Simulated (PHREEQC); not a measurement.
Solution A (0.0037 mol/kgw H2SeO4 and 0.0039 mol/kgw NaCl) is mixed with solution B (0.058 mol HF, 0.00038 mol CsF, 0.00099 mol H2SiF6 and 0.0013 mol HCl per kg of water) at 25 °C; shares are by mass of water, 1 kg in all. O2 is buffered at 0.21 atm. The system is closed to CO2. No solid was allowed to form.

Computed with PHREEQC (ion-association model, wateq4f.dat).

Question: Predict HF (mol/kgw), HSeO4- (mol/kgw), H2F2 (mol/kgw), F- (mol/kgw) at share of solution B = 0.1, 0.2, 0.6, 0.7, 1.

Answer: 
| share of solution B | HF (mol/kgw) | HSeO4- (mol/kgw) | H2F2 (mol/kgw) | F- (mol/kgw) |
|---|---|---|---|---|
| 0.1 | 0.00508 | 0.000563 | 6.74e-5 | 0.000605 |
| 0.2 | 0.00992 | 0.000513 | 0.000257 | 0.00115 |
| 0.6 | 0.0275 | 0.000277 | 0.00198 | 0.00294 |
| 0.7 | 0.0315 | 0.000211 | 0.00260 | 0.00332 |
| 1 | 0.0430 | 0 | 0.00482 | 0.00435 |

wateq4f.dat counts part of the HF as a dimer, H2F2, which phreeqc.dat doesn't know; its constant is uncertain. SiF6-2 is the database's only silicon fluoride.
